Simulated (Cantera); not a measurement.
Charge: 1 mol acetone, 1.6 mol O2, equilibrated at 1000 Pa.

Cantera equilibrium calculation (NASA polynomials, part measured and part estimated; ideal gas, pure solids and liquids). Candidate condensed phases: C, C6H6, C7H8, C8H18, H2O; 110 gas species. The feed counts by its element totals alone. Equilibrium is a limit: real reactors are often held back by kinetics, nucleation or transport. All values below are at 2775 K.

Base state: CO 0.375, H 0.305, H2 0.166, H2O 0.0611, O 0.0357, OH 0.0308, CO2 0.0200, O2 0.00527 (mole fractions); condensed: gas only.

### Question
What changes in the equilibrium state with this change: acetone replaced by CH3OH?

### Answer
```tsv
species	before	after
H	0.305	0.224
CO	0.375	0.159
O	0.0357	0.154
O2	0.00527	0.0982
OH	0.0308	0.0975
H2O	0.0611	0.142
H2	0.166	0.0892
CO2	0.0200	0.0365
```
